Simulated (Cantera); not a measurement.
Charge: 1 mol Ti(NMe2)4, 0.14 mol NH3, 10 mol N2, held at 713 Torr.

Equilibrium computed with Cantera from the NASA thermochemical tables; the gas is ideal and each condensed phase is pure. Candidate condensed phases: C, C6H6, C7H8, C8H18, Ti, TiC, TiN; 93 gas species. The feed counts by its element totals alone. TiN: taken at fixed stoichiometry. Kinetics and transport are ignored. All values below are at 1402 °C.

Base state: H2 0.512, N2 0.486, HCN 0.00159, CH4 0.000300, H 8.52e-5, HNC 4.46e-5, C2H2 (acetylene) 2.97e-5 (mole fractions); condensed: C(graphite) + TiN(s).

Problem. What changes in the equilibrium state with this change: pressure from 713 Torr to 0.975 Torr?

Solution. 
```csv
species,before,after
H2,0.512,0.500
N2,0.486,0.496
H,8.52e-5,0.00228
CH4,0.000300,3.92e-7
C2H2 (acetylene),2.97e-5,2.91e-5
HCN,0.00159,0.00159
HNC,4.46e-5,4.45e-5
"C(graphite), mol",7.95,6.96
"TiN(s), mol",1.00,0
"TiC(s), mol",0,1.00
```
TiC: taken at fixed stoichiometry.
